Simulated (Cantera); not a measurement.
## Ignition delay

Mixture: 4.97 % C2H4, 18.0 % O2, 77.1 % N2, equivalence ratio 0.83, at 2930 Torr, adiabatic and at constant pressure. Ignition delay is the time to a rise of 400 K.

Computed with Cantera and GRI-Mech 3.0 (53 species, 325 reactions). GRI-Mech 3.0 was tuned for natural gas; its chemistry of ethylene as a main component is partial and can be far from experiment. Where the delays flatten at high temperature, the 400 K rule measures the pace of heat release, not the induction time.

```csv
T0 (K),delay (ms)
1225,0.374
1325,0.0487
1425,0.0184
1525,0.0103
1625,0.00676
1725,0.00481
1825,0.00361
1925,0.00280
2025,0.00222
2125,0.00179
```

```yaml
apparent activation energy between 1925 and 2125 K: 76 kJ/mol
```
